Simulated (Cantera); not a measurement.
Cantera run:

```python
import numpy as np
import cantera as ct

gas_names = [...]  # 151 gases of nasa_gas.yaml made of C, H, N, O, Si
cond_names = """
    C(gr) C6H6(L) C7H8(L) C8H18(L),n-octa H2O(s) H2O(L) Si(cr) Si(L) SiC(b) SiO2(Lqz) SiO2(hqz) SiO2(L)
    Si2N2O(s) Si3N4(a)
""".split()


# ... load() reads the species with a 1 bar reference pressure and builds the phases ...
atoms = {
    'Si': {'Si': 1},
    'NH3': {'N': 1, 'H': 3},
    'CO': {'C': 1, 'O': 1},
}
top_T = {'C(gr)': 4500, 'SiC(b)': 3050, 'Si2N2O(s)': 2100, 'Si3N4(a)': 2400}  # K; cautious upper limits of use, not melting points


# ... equilibrate(T, P, feed) seeds the gas with the atoms and calls Mixture.equilibrate('TP', solver="vcs", rtol=1e-11, max_steps=5000) ...
results = []
feed = {'Si': 1, 'NH3': 20, 'CO': 30}  # mol
P = 13332.2  # Pa
for T in [850, 900, 950, 1000, 1050, 1100, 1150, 1200, 1250]:
    mix = equilibrate(T, P, feed)
    results.append((T, P, feed, dict(zip(mix.species_names, mix.species_moles))))

top = {s: max(r[3][s] / sum(r[3][g] for g in gas_names) for r in results) for s in gas_names}
cols = sorted((s for s in top if top[s] > 1e-05), key=lambda s: -top[s])[:8]
seen = [c for c in cond_names if any(r[3].get(c, 0) > 1e-12 for r in results)]
print("log10 of partial pressures in bar; condensed amounts in mol")
print(f"{'T/K':>10s}" + "".join(f"{s[:9]:>10s}" for s in cols + seen))
for T, P, feed, n in results:
    ng = sum(n[g] for g in gas_names)
    print(f"{T:10.4g}" + "".join(f"{np.log10(max(n[s] / ng * P / 1e5, 1e-99)):10.3f}" for s in cols)
          + "".join(f"{n.get(c, 0):10.4g}" for c in seen))
```

Result:

```
log10 of partial pressures in bar; condensed amounts in mol
       T/K        H2        CO        N2       CO2       H2O       CH4       HCN       NH3     C(gr) SiO2(hqz)
       850    -1.249    -1.582    -1.627    -1.831    -1.982    -2.703    -7.953    -5.418     11.82         1
       900    -1.238    -1.411    -1.662    -2.076    -2.264    -2.981    -7.508    -5.604     7.873         1
       950    -1.235    -1.322    -1.686    -2.421    -2.588    -3.246    -7.112    -5.780     4.816         1
      1000    -1.234    -1.285    -1.698    -2.816    -2.922    -3.488    -6.751    -5.935     3.196         1
      1050    -1.233    -1.270    -1.703    -3.211    -3.245    -3.708    -6.422    -6.074     2.499         1
      1100    -1.232    -1.265    -1.705    -3.584    -3.545    -3.909    -6.122    -6.199     2.214         1
      1150    -1.232    -1.262    -1.706    -3.929    -3.823    -4.094    -5.848    -6.314     2.095         1
      1200    -1.231    -1.261    -1.707    -4.246    -4.079    -4.264    -5.597    -6.419     2.042         1
      1250    -1.231    -1.261    -1.707    -4.538    -4.314    -4.421    -5.366    -6.516     2.018         1
```

Cantera equilibrium calculation (NASA polynomials, part measured and part estimated; ideal gas, pure solids and liquids). The tables hold silica as quartz up to 1696 K and as liquid above; real silica turns to tridymite and cristobalite and melts near 1996 K.
